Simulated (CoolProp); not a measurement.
The fluid at 330.98 K and 0.0178 MPa is compressed adiabatically to 0.0918 MPa with isentropic efficiency 1. The same conditions are run with several fluids, on thermodynamics alone (safety and materials aside).

Model: reference Helmholtz-energy equation of state of each fluid (the fluoroketone C6F12O (FK-5-1-12): McLinden 2015; CF3OCH3 (HFE-143m): Akasaka 2012; R152A: Outcalt 1996; ammonia: Gao 2020), in CoolProp.

Task: Rank the fluoroketone C6F12O (FK-5-1-12), CF3OCH3 (HFE-143m), R152A, ammonia by work (kJ/kg), highest first.

Result: ammonia (319), R152A (74.6), CF3OCH3 (HFE-143m) (48.1), the fluoroketone C6F12O (FK-5-1-12) (14.3)

```
fluid                                final temperature (K)  final density (kg/m³)
-----------------------------------  ---------------------  ---------------------
the fluoroketone C6F12O (FK-5-1-12)                  348.2                   10.5
CF3OCH3 (HFE-143m)                                   379.2                   2.94
R152A                                                395.4                   1.86
ammonia                                              471.5                  0.400
```
